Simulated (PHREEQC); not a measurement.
1.4 g of hydrous ferric oxide (600 m²/g; 0.2 weak and 0.005 strong sites per Fe, Dzombak-Morel constants, diffuse double layer) in 1 kg of water with 0.01 mol/kgw of an inert sodium salt, at 25 °C; the pH is set by adding NaOH or the inert anion's acid. O2 is buffered at 0.21 atm. No CO2 enters from the air. No solid was allowed to form.

Base run: PHREEQC, ion-association model, wateq4f.dat. Each further column changes one thing. The table gives surface charge σ (C/m²).

```json
[
 {"pH": "4", "base": "0.220", "background salt from 0.01 to 0.001 mol/kgw": "?", "oxide from 1.4 to 7 g/kgw": "0.237", "0.01 mol/kgw CdCl2 added": "0.274"},
 {"pH": "4.75", "base": "0.138", "background salt from 0.01 to 0.001 mol/kgw": "0.069", "oxide from 1.4 to 7 g/kgw": "0.147", "0.01 mol/kgw CdCl2 added": "0.188"},
 {"pH": "5.5", "base": "0.077", "background salt from 0.01 to 0.001 mol/kgw": "?", "oxide from 1.4 to 7 g/kgw": "0.081", "0.01 mol/kgw CdCl2 added": "0.115"},
 {"pH": "5.88", "base": "0.056", "background salt from 0.01 to 0.001 mol/kgw": "0.022", "oxide from 1.4 to 7 g/kgw": "0.058", "0.01 mol/kgw CdCl2 added": "0.088"},
 {"pH": "6.62", "base": "0.027", "background salt from 0.01 to 0.001 mol/kgw": "0.010", "oxide from 1.4 to 7 g/kgw": "0.027", "0.01 mol/kgw CdCl2 added": "0.064"},
 {"pH": "7.38", "base": "0.010", "background salt from 0.01 to 0.001 mol/kgw": "0.003", "oxide from 1.4 to 7 g/kgw": "0.010", "0.01 mol/kgw CdCl2 added": "0.064"},
 {"pH": "8.12", "base": "0.000", "background salt from 0.01 to 0.001 mol/kgw": "0.000", "oxide from 1.4 to 7 g/kgw": "0.000", "0.01 mol/kgw CdCl2 added": "0.064"},
 {"pH": "8.5", "base": "-0.005", "background salt from 0.01 to 0.001 mol/kgw": "-0.002", "oxide from 1.4 to 7 g/kgw": "-0.005", "0.01 mol/kgw CdCl2 added": "0.063"},
 {"pH": "9.25", "base": "-0.018", "background salt from 0.01 to 0.001 mol/kgw": "?", "oxide from 1.4 to 7 g/kgw": "-0.018", "0.01 mol/kgw CdCl2 added": "?"},
 {"pH": "10", "base": "-0.041", "background salt from 0.01 to 0.001 mol/kgw": "?", "oxide from 1.4 to 7 g/kgw": "-0.042", "0.01 mol/kgw CdCl2 added": "0.047"}
]
```

### Question
What belongs in the gaps?

### Answer

- 4, background salt from 0.01 to 0.001 mol/kgw: 0.133
- 5.5, background salt from 0.01 to 0.001 mol/kgw: 0.033
- 9.25, background salt from 0.01 to 0.001 mol/kgw: -0.006
- 9.25, 0.01 mol/kgw CdCl2 added: 0.059
- 10, background salt from 0.01 to 0.001 mol/kgw: -0.016

 In at least one series the solution becomes supersaturated in solids that the run did not let form, among them Cd(OH)2, CdOHCl.
